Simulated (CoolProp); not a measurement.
A single-stage vapour-compression cycle with the fluid: evaporating at 236.15 K (dew point), condensing at 288.15 K (bubble point), superheat 0 K, subcooling 0 K, compressor efficiency 0.75, no pressure losses. The same conditions are run with several fluids, on thermodynamics alone (safety and materials aside).

The numbers come from the reference Helmholtz-energy equation of state of each fluid (R143a: Lemmon and Jacobsen 2000; sulfur dioxide: Gao 2016; isobutene: Lemmon 2005; R407C: Lemmon 2003; R1123: Akasaka 2020; sulfur hexafluoride: Guder 2009) in CoolProp. Blends and air are pseudo-pure fits.

Q: Rank R143a, sulfur dioxide, isobutene, R407C, R1123, sulfur hexafluoride by cooling COP, highest first.

A: isobutene (2.81), sulfur dioxide (2.74), R143a (2.58), R1123 (2.48), R407C (2.32), sulfur hexafluoride (2.11)

```
fluid                pressure ratio  discharge temperature (K)  refrigerating effect (kJ/kg)  volumetric capacity (kJ/m³)
-------------------  --------------  -------------------------  ----------------------------  ---------------------------
R143a                          6.00                      311.7                           144                         1060
sulfur dioxide                 10.8                      431.7                           342                          290
isobutene                      8.46                      312.8                           304                          232
R407C                          9.04                      336.2                           168                          764
R1123                          5.38                      317.3                           132                         1830
sulfur hexafluoride            4.86                      296.2                          53.8                         1700
```
